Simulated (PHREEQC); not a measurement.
0.098 g of hydrous ferric oxide (600 m²/g; 0.2 weak and 0.005 strong sites per Fe, Dzombak-Morel constants, diffuse double layer) in 1 kg of water with 0.1 mol/kgw of an inert sodium salt and 2.9e-07 mol CdCl2 and 9.3e-07 mol H3BO3, at 25 °C; the pH is set by adding NaOH or the inert anion's acid. Oxygen alone is held at its pressure in air (log pO2 = -0.68). CO2 from the air is kept out. Nothing may precipitate in this run.

All values are PHREEQC results (ion-association model, wateq4f.dat), not measurements.

Question: Predict surface charge σ (C/m²) at pH = 7, 7.5.

Answer: 
| pH | surface charge σ (C/m²) |
|---|---|
| 7 | 0.045 |
| 7.5 | 0.023 |

Complexes and solids missing from the database can't appear.
